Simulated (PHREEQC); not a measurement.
NaOH is added in steps, without added water, to 1 kg of water holding 0.0022 mol/kgw NH3, 0.0027 mol/kgw Na2SiO3 and 0.00037 mol/kgw K2CO3, at 25 °C. Oxygen is held at 0.21 atm. No CO2 enters from the air. No solid was allowed to form.

Base run: PHREEQC, ion-association model, phreeqc.dat. Each further column changes one thing. The table gives HCO3- (mol/kgw).

```tsv
NaOH added (mol)	base	Debye-Hückel limiting law	all activity coefficients set to 1	Davies equation for every ion	database wateq4f.dat
0	2.17e-5	2.12e-5	2.46e-5	2.15e-5	2.15e-5
0.001187	1.53e-5	1.49e-5	1.74e-5	1.51e-5	1.51e-5
0.002375	1.16e-5	1.13e-5	1.33e-5	1.15e-5	1.15e-5
0.003563	9.32e-6	9.02e-6	1.07e-5	9.22e-6	9.23e-6
0.00475	7.73e-6	7.46e-6	8.91e-6	7.64e-6	7.65e-6
0.005938	6.57e-6	6.32e-6	7.58e-6	6.49e-6	6.50e-6
0.007125	5.69e-6	5.46e-6	6.57e-6	5.62e-6	5.63e-6
0.008313	5.00e-6	4.79e-6	5.77e-6	4.93e-6	4.95e-6
0.0095	4.45e-6	4.25e-6	5.13e-6	4.38e-6	4.40e-6
```

 phreeqc.dat and wateq4f.dat share most of their constants, so their agreement is no independent check.
